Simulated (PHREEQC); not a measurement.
A solution holds 11 mmol/kgw K2CO3, 0.061 mmol/kgw H4SiO4 and 0.1 mmol/kgw KH2PO4, at 31 °C. Closed to the air; pH follows from the charge balance.

All values are PHREEQC results (ion-association model, phreeqc.dat), not measurements.

Q: Give the saturation index SI = log(IAP/K) of Quartz (SiO2), SiO2(a) (SiO2), Chalcedony (SiO2), before anything precipitates. Which could form?

A: Quartz -1.54; SiO2(a) -2.77; Chalcedony -1.95. All of them are undersaturated. (pH 10.86.)

A positive SI says that a solid can form, not how fast.
